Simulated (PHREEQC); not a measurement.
Predominance of Mn at 25 °C: total Mn 3e-05 mol/kgw, Br 0.018, in an inert sodium salt; pH is set by adding NaOH or an inert acid, and the ionic strength runs from 0.064 to 0.21 mol/kgw over the map. No CO2 enters from the air. The second axis is pe, inside the stability field of water, with full redox equilibrium. Only these solids could form: Pyrochroite, Pyrolusite, Manganite, Hausmannite, Bixbyite.  Each point names the form that holds most of the Mn.

Equilibrium calculation in PHREEQC: ion-association model, wateq4f.dat.

Task: Which form predominates at each of these points? (1) pH 12, pe 0.5 (Eh 0.03 V); (2) pH 13, pe 5 (Eh 0.30 V); (3) pH 5, pe -1 (Eh -0.06 V); (4) pH 13, pe -10 (Eh -0.59 V); (5) pH 1, pe 12.5 (Eh 0.74 V).

Result: (1) Hausmannite (solid); (2) Pyrolusite (solid); (3) Mn+2; (4) Pyrochroite (solid); (5) Mn+2.

Phases and species missing from the database can't appear, and slow reactions may keep a real system off this map.  Bromine and chlorine redox is not in the database.
